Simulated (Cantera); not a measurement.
A Cantera script and what it prints.

```python
import numpy as np
import cantera as ct

gas_names = [...]  # 93 gases of nasa_gas.yaml made of C, H, N, Ti
cond_names = """
    C(gr) C6H6(L) C7H8(L) C8H18(L),n-octa Ti(a) Ti(b) Ti(L) TiC(s) TiC(L) TiN(s) TiN(L)
""".split()


# ... load() reads the species with a 1 bar reference pressure and builds the phases ...
atoms = {
    'Ti(NMe2)4': {'Ti': 1, 'C': 8, 'H': 24, 'N': 4},
    'C3H8': {'C': 3, 'H': 8},
}
top_T = {'C(gr)': 4500}  # K; cautious upper limits of use, not melting points


# ... equilibrate(T, P, feed) seeds the gas with the atoms and calls Mixture.equilibrate('TP', solver="vcs", rtol=1e-11, max_steps=5000) ...
results = []
feed = {'Ti(NMe2)4': 1, 'C3H8': 0.17}  # mol
P = 3200  # Pa
for T in [1073, 1173, 1273, 1373, 1473, 1573, 1673, 1773, 1873, 1973, 2073, 2173]:
    mix = equilibrate(T, P, feed)
    results.append((T, P, feed, dict(zip(mix.species_names, mix.species_moles))))

top = {s: max(r[3][s] / sum(r[3][g] for g in gas_names) for r in results) for s in gas_names}
cols = sorted((s for s in top if top[s] > 1e-06), key=lambda s: -top[s])[:5]
seen = [c for c in cond_names if any(r[3].get(c, 0) > 1e-12 for r in results)]
print("log10 of partial pressures in bar; condensed amounts in mol")
print(f"{'T/K':>10s}" + "".join(f"{s[:9]:>10s}" for s in cols + seen))
for T, P, feed, n in results:
    ng = sum(n[g] for g in gas_names)
    print(f"{T:10.4g}" + "".join(f"{np.log10(max(n[s] / ng * P / 1e5, 1e-99)):10.3f}" for s in cols)
          + "".join(f"{n.get(c, 0):10.4g}" for c in seen))
```

It prints:

```
log10 of partial pressures in bar; condensed amounts in mol
       T/K        H2        N2         H       HCN C2H2,acet     C(gr)    TiC(s)    TiN(s)
      1073    -1.544    -2.470    -8.626    -6.819    -9.688     8.493         0         1
      1173    -1.544    -2.470    -7.700    -6.268    -8.757     8.503         0         1
      1273    -1.544    -2.470    -6.919    -5.804    -7.973     8.506         0         1
      1373    -1.544    -2.471    -6.249    -5.408    -7.306     8.506         0         1
      1473    -1.559    -2.361    -5.677    -5.020    -6.745     7.504         1         0
      1573    -1.559    -2.362    -5.170    -4.723    -6.244       7.5         1         0
      1673    -1.559    -2.362    -4.723    -4.462    -5.803     7.492         1         0
      1773    -1.560    -2.364    -4.326    -4.232    -5.414     7.478         1         0
      1873    -1.561    -2.366    -3.971    -4.027    -5.067     7.457         1         0
      1973    -1.563    -2.370    -3.652    -3.845    -4.757     7.424         1         0
      2073    -1.567    -2.375    -3.364    -3.682    -4.479     7.377         1         0
      2173    -1.574    -2.382    -3.103    -3.537    -4.230      7.31         1         0
```

Equilibrium computed with Cantera from the NASA thermochemical tables; the gas is ideal and each condensed phase is pure. The feed counts by its element totals alone. TiN, TiC: taken at fixed stoichiometry. Condensed phases not in the tables: solid solutions among these carbides, nitrides and lower oxides.
